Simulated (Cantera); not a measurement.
A closed system holds: 1 mol SiCl4, 0.66 mol C2H2, a varied amount of H2, at 5.25 Torr.

Points: T (K) = 1950, 2000, 2050, 2100, 2150, 2200, 2250, 2300, 2350, 2400, 2450, 2500, 2550; n(H2) (mol) = 4.4, 8.9, 18, 35, 70, 140, 280, 560, 1100.

Cantera's Mixture.equilibrate('TP', solver="vcs", rtol=1e-11, max_steps=5000) on the NASA tables stopped like this:

```
ERROR: FAILURE its = 5001!

*******************************************************************************
CanteraError thrown by MultiPhase::equilibrate:
VCS solver failed. Return code: -1
*******************************************************************************
```

What got this run through?

Several could match; the one computed here: The failure is numerical, not chemical. The same input converged with solver="gibbs", rtol=1e-10, max_steps=50000, and the result passed a check of the equilibrium conditions:
```
   1950        4.4  C(gr) + SiC(b)
   1950        8.9  C(gr) + SiC(b)
   1950         18  C(gr) + SiC(b)
   1950         35  C(gr) + SiC(b)
   1950         70  C(gr) + SiC(b)
   1950        140  C(gr) + SiC(b)
   1950        280  C(gr) + SiC(b)
   1950        560  SiC(b)
   1950       1100  SiC(b)
   2000        4.4  C(gr) + SiC(b)
   2000        8.9  C(gr) + SiC(b)
   2000         18  C(gr) + SiC(b)
   2000         35  C(gr) + SiC(b)
   2000         70  C(gr) + SiC(b)
   2000        140  C(gr) + SiC(b)
   2000        280  C(gr) + SiC(b)
   2000        560  SiC(b)
   2000       1100  SiC(b)
   2050        4.4  C(gr) + SiC(b)
   2050        8.9  C(gr) + SiC(b)
   2050         18  C(gr) + SiC(b)
   2050         35  C(gr) + SiC(b)
   2050         70  C(gr) + SiC(b)
   2050        140  C(gr) + SiC(b)
   2050        280  SiC(b)
   2050        560  SiC(b)
   2050       1100  gas only
   2100        4.4  C(gr) + SiC(b)
   2100        8.9  C(gr) + SiC(b)
   2100         18  C(gr) + SiC(b)
   2100         35  C(gr) + SiC(b)
   2100         70  C(gr) + SiC(b)
   2100        140  C(gr) + SiC(b)
   2100        280  SiC(b)
   2100        560  gas only
   2100       1100  gas only
   2150        4.4  C(gr) + SiC(b)
   2150        8.9  C(gr) + SiC(b)
   2150         18  C(gr) + SiC(b)
   2150         35  C(gr) + SiC(b)
   2150         70  C(gr) + SiC(b)
   2150        140  C(gr) + SiC(b)
   2150        280  C(gr)
   2150        560  gas only
   2150       1100  gas only
   2200        4.4  C(gr) + SiC(b)
   2200        8.9  C(gr) + SiC(b)
   2200         18  C(gr) + SiC(b)
   2200         35  C(gr) + SiC(b)
   2200         70  C(gr) + SiC(b)
   2200        140  C(gr)
   2200        280  gas only
   2200        560  gas only
   2200       1100  gas only
   2250        4.4  C(gr) + SiC(b)
   2250        8.9  C(gr) + SiC(b)
   2250         18  C(gr) + SiC(b)
   2250         35  C(gr) + SiC(b)
   2250         70  C(gr)
   2250        140  C(gr)
   2250        280  gas only
   2250        560  gas only
   2250       1100  gas only
   2300        4.4  C(gr) + SiC(b)
   2300        8.9  C(gr) + SiC(b)
   2300         18  C(gr) + SiC(b)
   2300         35  C(gr)
   2300         70  C(gr)
   2300        140  gas only
   2300        280  gas only
   2300        560  gas only
   2300       1100  gas only
   2350        4.4  C(gr) + SiC(b)
   2350        8.9  C(gr)
   2350         18  C(gr)
   2350         35  C(gr)
   2350         70  C(gr)
   2350        140  gas only
   2350        280  gas only
   2350        560  gas only
   2350       1100  gas only
   2400        4.4  C(gr)
   2400        8.9  C(gr)
   2400         18  C(gr)
   2400         35  C(gr)
   2400         70  C(gr)
   2400        140  gas only
   2400        280  gas only
   2400        560  gas only
   2400       1100  gas only
   2450        4.4  C(gr)
   2450        8.9  C(gr)
   2450         18  C(gr)
   2450         35  C(gr)
   2450         70  gas only
   2450        140  gas only
   2450        280  gas only
   2450        560  gas only
   2450       1100  gas only
   2500        4.4  C(gr)
   2500        8.9  C(gr)
   2500         18  C(gr)
   2500         35  C(gr)
   2500         70  gas only
   2500        140  gas only
   2500        280  gas only
   2500        560  gas only
   2500       1100  gas only
   2550        4.4  C(gr)
   2550        8.9  C(gr)
   2550         18  C(gr)
   2550         35  C(gr)
   2550         70  gas only
   2550        140  gas only
   2550        280  gas only
   2550        560  gas only
   2550       1100  gas only
```

The gas is ideal and each condensed phase is pure. The tables' values for SiCl3 are old estimates.
